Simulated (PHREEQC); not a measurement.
Model water analysis in mg/L, 74 °C, pH 2.21, pe 12.4:

| constituent | mg/L |
|---|---|
| Na | 55.4 |
| K | 0.349 |
| Ca | 64.9 |
| Mg | 28.8 |
| Cl | 28.1 |
| S(6) as SO4 | 927 |
| Cu(2) | 5.61 |
| Ba | 0.248 |
| Zn | 11 |

Na is adjusted to close the charge balance.
Valence states are taken as typed.

Computed with PHREEQC (ion-association model, phreeqc.dat).

```json
[
 {"quantity": "HSO4- (mol/kgw)", "before": "0.00496", "after": "0.0125"},
 {"quantity": "SO4-2 (mol/kgw)", "before": "0.00368", "after": "0.0117"},
 {"quantity": "Ca+2 (mol/kgw)", "before": "0.00123", "after": "0.00313"},
 {"quantity": "Mg+2 (mol/kgw)", "before": "0.000654", "after": "0.00146"},
 {"quantity": "MgSO4 (mol/kgw)", "before": "0.000532", "after": "0.00211"},
 {"quantity": "SI of Barite (BaSO4)", "before": "+0.64", "after": "+1.26"},
 {"quantity": "SI of Gypsum (CaSO4:2H2O)", "before": "-1.13", "after": "-0.48"}
]
```

Task: Name the change that produced these shifts.
A. all concentrations times 3 at the same typed pH
B. Ca from 64.9 to 32.5 mg/L
C. temperature from 74 to 10 °C at the same typed pH

Result: A, all concentrations times 3 at the same typed pH

No solid was allowed to form. Some of these states are supersaturated (in Barite, for instance). Away from 25 °C the constants follow the database's enthalpies or fits; those with neither stay at their 25 °C values.
